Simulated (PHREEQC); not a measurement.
# Acid mine or pickling water (model solution)

Synthetic water in mg/kgw, 20 °C, pH 2.85, pe 10.6:

```json
[
 {"constituent": "Na", "mg/kgw": "19.9"},
 {"constituent": "K", "mg/kgw": "2.69"},
 {"constituent": "Ca", "mg/kgw": "23.4"},
 {"constituent": "Mg", "mg/kgw": "36.2"},
 {"constituent": "Cl", "mg/kgw": "65.3"},
 {"constituent": "S(6) as SO4", "mg/kgw": "286"},
 {"constituent": "Ba", "mg/kgw": "2.75"},
 {"constituent": "Zn", "mg/kgw": "0.227"}
]
```

Valence states are taken as typed.

Equilibrium calculation in PHREEQC: ion-association model, phreeqc.dat.

This is a speciation only: nothing precipitates in the calculation.

Problem. Estimate the ionic strength, specific conductance.

Solution. ionic strength 0.0105 mol/kgw; specific conductance 1050 µS/cm.

Problem. In which forms is Ca present?

Solution. Ca+2 85 %, CaSO4 15 % of the Ca.

The solution is supersaturated, for example in Barite, so a real one may precipitate; this is no full list. Complexes and solids missing from the database can't appear.
